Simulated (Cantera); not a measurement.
Input: 1 mol SiC, 0.025 mol CO2, 1.2 mol N2, equilibrated at 1400 K and 2.80 bar.

These are equilibrium values from Cantera (NASA tables, ideal gas, pure condensed phases), not measurements of a reactor. Candidate condensed phases: C, Si, SiC, SiO2, Si2N2O, Si3N4; 34 gas species. N2 is the only nitrogen source here; it is nearly inert below about 1500 K, so the nitride shown seldom forms there in practice. Mutual solubility and eutectic melting of coexisting phases are not modelled. Kinetics and transport are ignored.

Base state: N2 1.000 (mole fractions); condensed: C(graphite) + Si2N2O(s) + Si3N4(s).

What changes in the equilibrium state with this change: CO2 from 0.025 to 0.5 mol?


| species | before | after |
|---|---|---|
| N2 | 1.000 | 0.919 |
| CO | 6.87e-6 | 0.0806 |
| CO2 | <1e-9 | 3.12e-5 |
| C(graphite), mol | 1.02 | 1.43 |
| Si2N2O(s), mol | 0.0500 | 0.358 |
| Si3N4(s), mol | 0.300 | 0 |
| SiO2(β-quartz), mol | 0 | 0.284 |
The tables hold silica as quartz up to 1696 K and as liquid above; real silica turns to tridymite and cristobalite and melts near 1996 K.
